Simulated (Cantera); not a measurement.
**Premixed flame**

A freely propagating, adiabatic, planar premixed flame of CH4 : O2 : N2 = 1 : 1.54 : 5.78 (molar parts), unburnt at 300 K and 101000 Pa; mixture-averaged transport, grid criteria slope 0.08 and curve 0.16, no radiation.

Model: GRI-Mech 3.0 (53 species, 325 reactions), integrated in Cantera. Burning velocities carry a grid error of a few per cent, more on coarse grids.

```
z (mm)  T (K)  u (m/s)     x CH4      x O2      x CO    x CH2O    x HCN   x H2O2
------  -----  -------  --------  --------  --------  --------  -------  -------
-1.84     300    0.242     0.120     0.185   1.86e-6   1.41e-8    <1e-8    <1e-8
-1.23     303    0.245     0.119     0.184   4.73e-5   6.47e-7    <1e-8  1.62e-7
-0.922    319    0.260     0.118     0.182  0.000359   7.27e-6  3.38e-8  1.20e-6
-0.615    452    0.373     0.108     0.172   0.00371  0.000125  6.28e-7  9.10e-6
-0.307   1005    0.847    0.0698     0.124    0.0241  0.000860  6.08e-6  1.83e-5
-0.154   1431     1.22    0.0369    0.0776    0.0448  0.000918  1.29e-5  6.26e-6
0        1794     1.54   0.00891    0.0308    0.0647  0.000403  2.38e-5  9.30e-7
0.154    1944     1.67  0.000883   0.00803    0.0686   8.25e-5  3.01e-5  1.65e-7
0.307    1979     1.70   7.21e-5   0.00207    0.0650   9.73e-6  2.38e-5  6.78e-8
0.615    1997     1.71   1.03e-6  0.000438    0.0610   1.80e-7  1.15e-5  4.41e-8
1.23     2014     1.72     <1e-8  0.000225    0.0600     <1e-8  3.35e-6  3.05e-8
2.46     2031     1.73     <1e-8  0.000113    0.0602     <1e-8  6.36e-7  1.77e-8
4.92     2045     1.74     <1e-8   4.45e-5    0.0605     <1e-8  9.98e-8    <1e-8
```
x: mole fraction of selected species; z is measured from the peak of heat release.

The laminar burning velocity is 24.2 cm/s. The thermal thickness comes out as 0.615 mm and the peak x(CO) is 0.0690. The peak x(CH2O) comes out as 0.000987. The peak x(HCN) is 3.03e-5. The peak x(H2O2) is 1.88e-5.
